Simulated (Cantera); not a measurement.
A Cantera script and what it prints.

```python
import numpy as np
import cantera as ct

gas_names = """
    SO2 O
""".split()
cond_names = """
    K(cr) K(L) K2S(1) K2S(2) K2S(3) K2S(L)
""".split()


# ... load() reads the species with a 1 bar reference pressure and builds the phases ...
species = {s.name: s for s in load("nasa_gas.yaml", gas_names) + load("nasa_condensed.yaml", cond_names)}
# Each term lists the table entries of one substance; the one whose range holds T is used.
reactions = {
    '2 K + SO2(g) = 2 O(g) + K2S':
        [(-2, ['K(cr)', 'K(L)']), (-1, ['SO2']), (2, ['O']), (1, ['K2S(1)', 'K2S(2)', 'K2S(3)', 'K2S(L)'])],
}


def pick(names, T):
    return next(species[n] for n in names if species[n].thermo.min_temp <= T <= species[n].thermo.max_temp)


results = []
for label, terms in reactions.items():
    print(label)
    print("     T/K   dH/kJ  dS/(J/K)   dG/kJ   log10 K")
    for T in [900, 950, 1000, 1050, 1100, 1150, 1200, 1250, 1300]:
        used = [(nu, pick(names, T)) for nu, names in terms]
        dH = sum(nu * s.thermo.h(T) for nu, s in used) / 1e6
        dS = sum(nu * s.thermo.s(T) for nu, s in used) / 1e3
        dG = dH - T * dS / 1e3
        logK = -dG * 1e6 / (ct.gas_constant * T * np.log(10))
        results.append((label, T, dH, dS, dG, logK, [s.name for _, s in used]))
        print(f"{T:8g} {dH:8.1f} {dS:8.1f} {dG:8.1f} {logK:8.2f}")
```

It prints:

```
2 K + SO2(g) = 2 O(g) + K2S
     T/K   dH/kJ  dS/(J/K)   dG/kJ   log10 K
     900    423.7     63.2    366.8   -21.29
     950    425.8     65.5    363.6   -19.99
    1000    429.1     68.9    360.3   -18.82
    1050    434.2     73.8    356.7   -17.75
    1100    438.8     78.1    352.9   -16.76
    1150    442.0     81.0    348.9   -15.85
    1200    445.2     83.7    344.8   -15.01
    1250    463.1     98.3    340.2   -14.22
    1300    464.1     99.1    335.3   -13.47
```

Standard-state values (1 bar) from the NASA 1993 polynomials, evaluated with Cantera. Condensed species are held in their standard states even where they would react or evaporate.
